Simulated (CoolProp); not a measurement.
A simple Rankine cycle with R1234ze(Z): condensing at 330.15 K, boiler at 2.98 MPa, turbine inlet 418.9 K, turbine efficiency 0.85, pump efficiency 0.6, no recuperator. Each further row changes one setting.

The numbers come from the reference Helmholtz-energy equation of state, Akasaka 2019 in CoolProp.

| case | thermal efficiency (%) | net work (kJ/kg) | heat in (kJ/kg) | turbine exit temperature (K) | volume ratio over the turbine |
|---|---|---|---|---|---|
| as stated | 12.2 | 27.2 | 223 | 341.1 | 8.38 |
| turbine inlet 438.9 K | 12.7 | ? | ? | ? | 7.32 |
| condensing temperature 322.15 K | ? | 31.2 | 234 | 334.4 | ? |
| boiler pressure 2.09 MPa | ? | 27.0 | 248 | 366.2 | 4.82 |
| turbine efficiency 0.75 | 10.6 | ? | 223 | 344.7 | ? |

Question: Some entries are withheld; supply them.

Answer: 
- turbine inlet 438.9 K, net work (kJ/kg): 32.6
- turbine inlet 438.9 K, heat in (kJ/kg): 257
- turbine inlet 438.9 K, turbine exit temperature (K): 369.7
- condensing temperature 322.15 K, thermal efficiency (%): 13.4
- condensing temperature 322.15 K, volume ratio over the turbine: 10.5
- boiler pressure 2.09 MPa, thermal efficiency (%): 10.9
- turbine efficiency 0.75, net work (kJ/kg): 23.6
- turbine efficiency 0.75, volume ratio over the turbine: 8.52
